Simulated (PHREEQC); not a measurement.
H3BO3 is added in steps, without added water, to 1 kg of water holding 4.9 mol HCl, 0.028 mol Na2B4O7 and 0.89 mol MgCl2, at 25 °C. No CO2 enters from the air. Solids allowed: Bischofite, Brucite, Halite, Borax, Boric_acid,s, NaBO2:4H2O, NaB5O8:5H2O, Teepleite, MgCl2_4H2O. Others were left out.

Base run: PHREEQC, Pitzer model, pitzer.dat. Each further column changes one thing. The table gives Boric_acid,s (mol).

| H3BO3 added (mol) | base | diluted 5-fold with water | MgCl2 left out | Na2B4O7 from 0.028 to 0.0308 mol/kgw |
|---|---|---|---|---|
| 0 | 0 | 0 | 0 | 0 |
| 0.55 | 0.273 | 0 | 0.169 | 0.284 |
| 1.1 | 0.823 | 0.379 | 0.719 | 0.834 |
| 1.65 | 1.37 | 0.929 | 1.27 | 1.38 |
| 2.2 | 1.92 | 1.48 | 1.82 | 1.93 |
| 2.75 | 2.47 | 2.03 | 2.37 | 2.48 |
| 3.3 | 3.02 | 2.58 | 2.92 | 3.03 |

In brines, pH and single-ion activities rest on the MacInnes convention. Solids allowed in the column 'MgCl2 left out': Halite, Borax, Boric_acid,s, NaBO2:4H2O, NaB5O8:5H2O, Teepleite.
